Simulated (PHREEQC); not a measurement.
Part of a PHREEQC output (ion-association model, wateq4f.dat) (species under 1e-09 mol/kgw left out):

```
Initial solution 1.

-----------------------------Solution composition------------------------------

	Elements           Molality       Moles

	Cl                2.200e-05   2.200e-05
	Na                1.282e-03   1.282e-03
	Ni                1.660e-03   1.660e-03
	P                 1.260e-03   1.260e-03
	S(6)              1.660e-03   1.660e-03

----------------------------Description of solution----------------------------

                                       pH  =   5.065      Charge balance
                                       pe  =   4.000
                        Activity of water  =   1.000
                 Ionic strength (mol/kgw)  =   7.116e-03
                       Mass of water (kg)  =   1.000e+00
                 Total alkalinity (eq/kg)  =   1.462e-19
                       Temperature (°C)  =  25.00
                  Electrical balance (eq)  =   5.948e-15
 Percent error, 100*(Cat-|An|)/(Cat+|An|)  =   0.00
                               Iterations  =   9
                                  Total H  = 1.110150e+02
                                  Total O  = 5.551790e+01

----------------------------Distribution of species----------------------------

                                               Log       Log       Log    mole V
   Species          Molality    Activity  Molality  Activity     Gamma  cm³/mol

   H+              9.328e-06   8.617e-06    -5.030    -5.065    -0.034      0.00
   OH-             1.271e-09   1.162e-09    -8.896    -8.935    -0.039     (0)
   H2O             5.551e+01   9.999e-01     1.744    -0.000     0.000     18.07
Cl            2.200e-05
   Cl-             2.194e-05   2.005e-05    -4.659    -4.698    -0.039     (0)
   NiCl+           5.621e-08   5.143e-08    -7.250    -7.289    -0.039     (0)
Na            1.282e-03
   Na+             1.275e-03   1.168e-03    -2.894    -2.933    -0.038     (0)
   NaSO4-          6.525e-06   5.987e-06    -5.185    -5.223    -0.037     (0)
   NaHPO4-         2.046e-08   1.877e-08    -7.689    -7.726    -0.037     (0)
Ni            1.660e-03
   Ni+2            1.457e-03   1.021e-03    -2.837    -2.991    -0.154     (0)
   NiSO4           2.032e-04   2.036e-04    -3.692    -3.691     0.001     (0)
   NiCl+           5.621e-08   5.143e-08    -7.250    -7.289    -0.039     (0)
   NiOH+           1.787e-08   1.635e-08    -7.748    -7.786    -0.039     (0)
   Ni(SO4)2-2      1.595e-08   1.118e-08    -7.797    -7.952    -0.154     (0)
P             1.260e-03
   H2PO4-          1.247e-03   1.144e-03    -2.904    -2.942    -0.037     (0)
   HPO4-2          1.167e-05   8.242e-06    -4.933    -5.084    -0.151     (0)
   H3PO4           1.449e-06   1.451e-06    -5.839    -5.838     0.001     (0)
   NaHPO4-         2.046e-08   1.877e-08    -7.689    -7.726    -0.037     (0)
S(6)          1.660e-03
   SO4-2           1.449e-03   1.023e-03    -2.839    -2.990    -0.151     (0)
   NiSO4           2.032e-04   2.036e-04    -3.692    -3.691     0.001     (0)
   NaSO4-          6.525e-06   5.987e-06    -5.185    -5.223    -0.037     (0)
   HSO4-           9.356e-07   8.567e-07    -6.029    -6.067    -0.038     (0)
   Ni(SO4)2-2      1.595e-08   1.118e-08    -7.797    -7.952    -0.154     (0)

------------------------------Saturation indices-------------------------------

  Phase               SI** log IAP   log K(298 K,   1 atm)

  Bunsenite        -5.31      7.14   12.45  NiO
  H2(g)           -18.13    -21.28   -3.15  H2
  H2O(g)           -1.51     -0.00    1.51  H2O
  Halite           -9.21     -7.63    1.58  NaCl
  Mirabilite       -7.74     -8.86   -1.11  Na2SO4:10H2O
  Morenosite       -3.62     -5.98   -2.36  NiSO4:7H2O
  Ni(OH)2          -3.66      7.14   10.80  Ni(OH)2
  Ni3(PO4)2        -2.40    -33.70  -31.30  Ni3(PO4)2
  Ni4(OH)6SO4     -16.57     15.43   32.00  Ni4(OH)6SO4
  O2(g)           -46.93    -49.82   -2.89  O2
  Retgersite       -3.94     -5.98   -2.04  NiSO4:6H2O
  Thenardite       -8.68     -8.86   -0.18  Na2SO4

**For a gas, SI = log10(fugacity). Fugacity = pressure * phi / 1 atm.
  For ideal gases, phi = 1.
```

Question: What share of the Ni does its main species hold, and what mean charge does dissolved Ni carry?

Answer: Ni+2 holds 88 % of the Ni; over all its species the charge per Ni is 1.76.

Precipitation was switched off in this run. Complexes and solids missing from the database can't appear. H3PO4, which wateq4f.dat lacks, is added to it with the constant of phreeqc.dat. The database has no phosphate complexes of Ni. Rows of some solids may be left out of the saturation table. The pe isn't typed and stays at its default of 4, so the indices of metals, sulfur and redox gases mean little.
